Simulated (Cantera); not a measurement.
**Dilute partial oxidation**

A perfectly stirred reactor is fed with 0.249 % C2H6, 0.348 % O2, 99.4 % N2, at 398 Torr; it is held at 1575 K, and followed from long to short residence time.

Computed with Cantera and GRI-Mech 3.0 (53 species, 325 reactions).

```csv
τ (s),x C2H6,x O2,x HCO,x N2O,x H2
0.33,3.99e-6,9.63e-5,1.07e-9,5.64e-9,0.00329
0.13,6.84e-6,0.000146,2.88e-9,8.41e-9,0.00335
0.055,1.12e-5,0.000213,7.25e-9,1.10e-8,0.00341
0.022,1.98e-5,0.000331,1.91e-8,1.26e-8,0.00346
0.0091,3.65e-5,0.000534,4.72e-8,1.16e-8,0.00345
0.0037,7.39e-5,0.000906,1.10e-7,7.54e-9,0.00336
0.0015,0.000166,0.00155,2.19e-7,3.34e-9,0.00306
```
x: mole fraction; the columns are a selection and need not sum to one.
